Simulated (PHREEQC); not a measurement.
## Nickel, zinc or cadmium bath

Consider water at 20 °C with 14 mmol/kgw ZnSO4 and 1.8 mmol/kgw FeSO4. Closed to the air; pH follows from the charge balance.

All values are PHREEQC results (ion-association model, wateq4f.dat), not measurements.

Q: Give the saturation index SI = log(IAP/K) of Zn4(OH)6SO4 (Zn4(OH)6SO4), Goslarite (ZnSO4:7H2O), Zincite(c) (ZnO), Melanterite (FeSO4:7H2O), Zn(OH)2-a (Zn(OH)2), before anything precipitates. Which could form?

A: Zn4(OH)6SO4 -5.34; Goslarite -2.67; Zincite(c) -2.17; Melanterite -3.23; Zn(OH)2-a -3.21. All of them are undersaturated. (pH 5.79.)
